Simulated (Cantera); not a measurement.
Standard-state values (1 bar) from the NASA 1993 polynomials, evaluated with Cantera. Values are per mole of reaction as written; species without (g) are pure solids or liquids, kept so even where they would boil at 1 bar.

Task: Between 375 and 725 K, where is each reaction favourable under standard conditions?
- BCl3(g) + 4 NH3(g) ⇌ BN + 3 NH4Cl
- 4 HCl(g) + BN ⇌ NH4Cl + BCl3(g)

Result: 
- BCl3(g) + 4 NH3(g) ⇌ BN + 3 NH4Cl: ΔG° is -323 kJ at 375 K and -83 kJ at 725 K; it stays negative (K > 1). ΔH° is -557 kJ and ΔS° -655 J/K at 725 K.
- 4 HCl(g) + BN ⇌ NH4Cl + BCl3(g): ΔG° is 44 kJ at 375 K and 169 kJ at 725 K; it stays positive (K < 1). ΔH° is -83 kJ and ΔS° -348 J/K at 725 K.
